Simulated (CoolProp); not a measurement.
A simple Rankine cycle with acetone: condensing at 321.15 K, boiler at 0.368 MPa, turbine inlet 522.7 K, turbine efficiency 0.7, pump efficiency 0.7, no recuperator. Each further row changes one setting.

The numbers come from the reference Helmholtz-energy equation of state, Lemmon 2006 in CoolProp. It is a short technical equation, of lower accuracy than the large ones.

| case | thermal efficiency (%) | net work (kJ/kg) | heat in (kJ/kg) | turbine exit temperature (K) | volume ratio over the turbine |
|---|---|---|---|---|---|
| as stated | 9.0 | 75.6 | 844 | 478.9 | 4.51 |
| turbine inlet 542.7 K | 8.9 | 78.9 | (withheld) | (withheld) | 4.52 |
| condensing temperature 313.15 K | 10.3 | 89.1 | 861 | 471.2 | 6.00 |
| boiler pressure 0.258 MPa | 7.1 | (withheld) | 846 | (withheld) | (withheld) |
| turbine efficiency 0.6 | 7.7 | (withheld) | 844 | 484.9 | 4.57 |

Problem. What belongs in the gaps?

Solution. 
- turbine inlet 542.7 K, heat in (kJ/kg): 883
- turbine inlet 542.7 K, turbine exit temperature (K): 498.7
- boiler pressure 0.258 MPa, net work (kJ/kg): 59.7
- boiler pressure 0.258 MPa, turbine exit temperature (K): 488.9
- boiler pressure 0.258 MPa, volume ratio over the turbine: 3.20
- turbine efficiency 0.6, net work (kJ/kg): 64.7
